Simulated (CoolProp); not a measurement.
The numbers come from the reference Helmholtz-energy equation of state, Akasaka 2012 in CoolProp.

Task: Give the vapour pressure (kPa), vapour density (kg/m³), enthalpy of vaporisation (kJ/kg) of saturated CF3OCH3 (HFE-143m) at 340.6 K.

Result: 
| T (K) | p (kPa) | vapour density (kg/m³) | enthalpy of vaporisation (kJ/kg) |
|---|---|---|---|
| 340.6 | 1690 | 88.3 | 132 |
